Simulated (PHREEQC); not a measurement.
PHREEQC input (ion-association model, wateq4f.dat):

```
SOLUTION 1
  temp 20
  units mol/kgw
  pH 7 charge
  S(6) 0.29
  N(5) 0.114
  Fe(3) 0.038
  C(4) 7.6e-06
END
```

Output (species under 1e-10 mol/kgw left out):

```
Initial solution 1.

-----------------------------Solution composition------------------------------

	Elements           Molality       Moles

	C(4)              7.600e-06   7.600e-06
	Fe(3)             3.800e-02   3.800e-02
	N(5)              1.140e-01   1.140e-01
	S(6)              2.900e-01   2.900e-01

----------------------------Description of solution----------------------------

                                       pH  =   0.586      Charge balance
                                       pe  =   4.000
                        Activity of water  =   0.987
                 Ionic strength (mol/kgw)  =   4.548e-01
                       Mass of water (kg)  =   1.000e+00
                 Total alkalinity (eq/kg)  =  -6.560e-01
                       Total CO2 (mol/kg)  =   7.600e-06
                       Temperature (°C)  =  20.00
                  Electrical balance (eq)  =  -5.514e-10
 Percent error, 100*(Cat-|An|)/(Cat+|An|)  =  -0.00
                               Iterations  =  11
                                  Total H  = 1.115925e+02
                                  Total O  = 5.700824e+01

----------------------------Distribution of species----------------------------

                                               Log       Log       Log    mole V
   Species          Molality    Activity  Molality  Activity     Gamma  cm³/mol

   H+              3.371e-01   2.592e-01    -0.472    -0.586    -0.114      0.00
   H2O             5.551e+01   9.874e-01     1.744    -0.006     0.000     18.05
C(4)          7.600e-06
   CO2             7.600e-06   8.439e-06    -5.119    -5.074     0.045     (0)
Fe(3)         3.800e-02
   FeHSO4+2        2.171e-02   6.279e-03    -1.663    -2.202    -0.539     (0)
   FeSO4+          1.306e-02   8.995e-03    -1.884    -2.046    -0.162     (0)
   Fe(SO4)2-       1.733e-03   1.271e-03    -2.761    -2.896    -0.135     (0)
   Fe+3            1.483e-03   1.393e-04    -2.829    -3.856    -1.027     (0)
   FeOH+2          1.130e-05   2.541e-06    -4.947    -5.595    -0.648     (0)
   Fe2(OH)2+4      3.064e-08   2.143e-10    -7.514    -9.669    -2.155     (0)
   Fe(OH)2+        3.780e-09   2.643e-09    -8.422    -8.578    -0.156     (0)
N(5)          1.140e-01
   NO3-            1.140e-01   7.109e-02    -0.943    -1.148    -0.205     (0)
S(6)          2.900e-01
   HSO4-           2.212e-01   1.492e-01    -0.655    -0.826    -0.171     (0)
   SO4-2           3.056e-02   6.588e-03    -1.515    -2.181    -0.666     (0)
   FeHSO4+2        2.171e-02   6.279e-03    -1.663    -2.202    -0.539     (0)
   FeSO4+          1.306e-02   8.995e-03    -1.884    -2.046    -0.162     (0)
   Fe(SO4)2-       1.733e-03   1.271e-03    -2.761    -2.896    -0.135     (0)

------------------------------Saturation indices-------------------------------

  Phase               SI** log IAP   log K(293 K,   1 atm)

  CO2(g)           -3.67     -5.07   -1.41  CO2
  Fe(OH)3(a)       -7.00     -2.11    4.89  Fe(OH)3
  Goethite         -1.29     -2.11   -0.82  FeOOH
  H2(g)            -9.17    -12.30   -3.13  H2
  H2O(g)           -1.65     -0.01    1.64  H2O
  Hematite         -0.59     -4.21   -3.62  Fe2O3
  JarositeH        -8.34    -13.04   -4.70  (H3O)Fe3(SO4)2(OH)6
  Maghemite       -10.60     -4.21    6.39  Fe2O3
  O2(g)           -66.58    -69.43   -2.85  O2

**For a gas, SI = log10(fugacity). Fugacity = pressure * phi / 1 atm.
  For ideal gases, phi = 1.
```

This is a speciation only: nothing precipitates in the calculation. Rows of some solids may be left out of the saturation table. The pe isn't typed and stays at its default of 4, so the indices of metals, sulfur and redox gases mean little.
